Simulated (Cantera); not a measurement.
A closed system holds: 1 mol C2H5OH, 0.042 mol H2O, 0.85 mol N2, held at 0.000460 bar.

Cantera equilibrium calculation (NASA polynomials, part measured and part estimated; ideal gas, pure solids and liquids). Candidate condensed phases: C, C6H6, C7H8, C8H18, H2O; 136 gas species. Kinetics and transport are ignored.

x: gas mole fraction; n: condensed amount in mol.

```csv
T (K),x H2,x CO,x N2,x CO2,x H2O,n C(graphite)
700,0.629,0.136,0.181,0.0345,0.0169,1.19
750,0.620,0.191,0.175,0.00931,0.00494,1.02
800,0.617,0.207,0.173,0.00194,0.00137,0.973
850,0.616,0.210,0.172,0.000437,0.000420,0.962
900,0.616,0.211,0.172,…,…,0.959
950,0.616,0.211,0.172,3.43e-5,5.59e-5,0.958
1000,0.617,0.211,0.172,1.16e-5,2.37e-5,0.958
1050,0.617,0.211,0.172,4.39e-6,1.09e-5,0.958
1100,0.617,0.211,0.172,…,…,0.958
1150,0.617,0.211,0.172,8.09e-7,2.81e-6,0.958
1200,0.617,0.211,0.172,3.88e-7,1.55e-6,0.958
1250,0.617,0.211,0.172,1.97e-7,9.02e-7,0.958
```

Problem. Fill in the missing entries.

Solution. 
- 900, x CO2: 0.000114
- 900, x H2O: 0.000145
- 1100, x CO2: 1.81e-6
- 1100, x H2O: 5.36e-6
